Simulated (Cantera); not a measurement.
What does this Cantera script print?

```python
import numpy as np
import cantera as ct

gas_names = """
    O2 SO2
""".split()
cond_names = """
    Fe(a) FeO(s) FeS(c) FeSO4(s) FeS2(s) Fe2O3(s) Fe2S3O12(s) Fe3O4(s)
""".split()


# ... load() reads the species with a 1 bar reference pressure and builds the phases ...
species = {s.name: s for s in load("nasa_gas.yaml", gas_names) + load("nasa_condensed.yaml", cond_names)}
T = 950
g = {n: (s.thermo.h(T) - T * s.thermo.s(T)) / (ct.gas_constant * T * np.log(10)) for n, s in species.items()}
valid = cond_names  # the entries whose range holds T


def stable(la, lb):
    # potentials (over RT ln 10) of the two non-metals from log10 p(O2) and log10 p(SO2) in bar
    mu = {}
    mu["O"] = (g["O2"] + la) / 2
    mu["S"] = (g["SO2"] + lb - 2 * mu["O"]) / 1
    cost = {}
    for n in valid:
        c = species[n].composition
        cost[n] = (g[n] - sum(c.get(e, 0) * m for e, m in mu.items())) / c["Fe"]
    return min(cost, key=cost.get)


results = []
for lb in [0, -3, -6, -9, -12, -15, -18, -21, -24]:
    row = [stable(la, lb) for la in [-36, -33.2, -30.3, -27.5, -24.6, -21.8, -18.9, -16.1, -13.2, -10.4, -7.5, -4.7, -1.8, 1]]
    results.append(row)
    print(f"{lb:6.1f}  " + " ".join(f"{valid.index(n):x}" for n in row))
print("key: " + ", ".join(f"{i:x} {n}" for i, n in enumerate(valid)))
```

Result:

```
   0.0  4 4 4 4 4 4 4 4 7 5 5 5 6 6
  -3.0  4 4 4 4 4 4 4 7 7 5 5 5 5 5
  -6.0  4 4 4 4 4 4 2 7 7 5 5 5 5 5
  -9.0  4 4 4 4 4 2 7 7 7 5 5 5 5 5
 -12.0  4 4 4 2 2 1 7 7 7 5 5 5 5 5
 -15.0  4 4 2 2 0 1 7 7 7 5 5 5 5 5
 -18.0  4 2 2 0 0 1 7 7 7 5 5 5 5 5
 -21.0  2 2 0 0 0 1 7 7 7 5 5 5 5 5
 -24.0  2 0 0 0 0 1 7 7 7 5 5 5 5 5
key: 0 Fe(a), 1 FeO(s), 2 FeS(c), 3 FeSO4(s), 4 FeS2(s), 5 Fe2O3(s), 6 Fe2S3O12(s), 7 Fe3O4(s)
```

Source: NASA polynomial tables (part measured, part estimated), evaluated in Cantera. FeO, FeS: taken at fixed stoichiometry. Part of the grid cannot be reached: there another gas would pass 10 bar, or a non-metal would condense.
